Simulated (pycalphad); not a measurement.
An equivalent pycalphad script:

```python
from pycalphad import Database, equilibrium, calculate, variables as v
import numpy as np
db = Database('COST507.tdb')
comps = ['MG', 'SI', 'CU', 'VA']
phases = ['BCC_A2', 'CU19SI6_ETA', 'CU33SI7_DELTA', 'CU4SI_EPSILON', 'CU56SI11_GAMMA', 'CUMG2', 'CUMGSI_SIGMA', 'CUMGSI_TAU', 'DIAMOND_A4', 'FCC_A1', 'HCP_A3', 'LAVES_C15', 'LIQUID', 'MG2SI']
eq = equilibrium(db, comps, phases, {v.X('SI'): 0.0354, v.X('CU'): 0.1153, v.T: np.arange(1650, 349, -25), v.P: 101325, v.N: 1}, output=['HM', 'SM'])
```

Source of the numbers: pycalphad with the COST 507 light-alloy database (1999); pressure 1 atm. No gas phase is included, though pure Mg would boil below 1377 °C. The data set is of 1999 and partly superseded. Amounts are mole fractions of atoms. Diffusion is slow at the low end, where real alloys seldom reach equilibrium.

Results at three of the temperatures:

```
T = 1600.00 K, P = 101325 Pa, N = 1 mol of atoms
G = -106578 J/mol, H = 45233 J/mol, S = 94.88 J/(mol K)  (SER reference)
chemical potentials (J/mol): Mg -100155, Si -146366, Cu -141670
phase             fraction      x(Mg)      x(Si)      x(Cu)
LIQUID              1.0000     0.8493     0.0354     0.1153
```

```
T = 1375.00 K, P = 101325 Pa, N = 1 mol of atoms
G = -85790 J/mol, H = 37645 J/mol, S = 89.77 J/(mol K)  (SER reference)
chemical potentials (J/mol): Mg -79689, Si -123736, Cu -119082
phase             fraction      x(Mg)      x(Si)      x(Cu)
LIQUID              1.0000     0.8493     0.0354     0.1153
```

```
T = 1100.00 K, P = 101325 Pa, N = 1 mol of atoms
G = -62097 J/mol, H = 28406 J/mol, S = 82.28 J/(mol K)  (SER reference)
chemical potentials (J/mol): Mg -56420, Si -97465, Cu -93051
phase             fraction      x(Mg)      x(Si)      x(Cu)
LIQUID              1.0000     0.8493     0.0354     0.1153
```

Changes of the phase set, refined by bisection:

```json
[
 {"T (°C)": "625.7", "phases above": "liquid", "phases below": "liquid + MG2SI"},
 {"T (°C)": "528.6", "phases above": "liquid + MG2SI", "phases below": "hcp + liquid + MG2SI"},
 {"T (°C)": "478.4", "phases above": "hcp + liquid + MG2SI", "phases below": "CUMG2 + hcp + MG2SI"}
]
```

Database names, with the compositions (at.%) that they take in these runs: MG2SI: Mg 67 Si 33; CUMG2: Mg 67 Cu 33.
